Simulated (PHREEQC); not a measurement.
Sulfide liquor: an equilibrium model

Consider water at 25 °C with 0.2 mol Na2S, 0.13 mol NaOH and 0.051 mol NaAsO2 per kg of water. It is in equilibrium with CO2 at log p = 0 (atm). Otherwise closed; pH follows from the charge balance.

The numbers come from PHREEQC with the ion-association model, wateq4f.dat.

Task: Give the saturation index SI = log(IAP/K) of Orpiment (As2S3), Natron (Na2CO3:10H2O), Nahcolite (NaHCO3), As2S3(am) (As2S3), before anything precipitates. Which could form?

Result: Orpiment +0.41; Natron -3.22; Nahcolite -0.43; As2S3(am) -0.99. Supersaturated: Orpiment. (pH 7.28.)
